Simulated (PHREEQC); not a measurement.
# Metal-bearing waste water (model solution)

A solution holds 28 mmol/kgw MnSO4, 13 mmol/kgw CuCl2 and 3.5 mmol/kgw NaF, at 25 °C. Closed to the air; pH follows from the charge balance.

Model: ion-association model, wateq4f.dat, run in PHREEQC.

Q: Give the saturation index SI = log(IAP/K) of Brochantite (Cu4(OH)6SO4), Atacamite (Cu2(OH)3Cl), CuF2:2H2O (CuF2:2H2O), before anything precipitates. Which could form?

A: Brochantite +3.00; Atacamite +1.23; CuF2:2H2O -3.17. Supersaturated: Brochantite, Atacamite. (pH 5.08.)
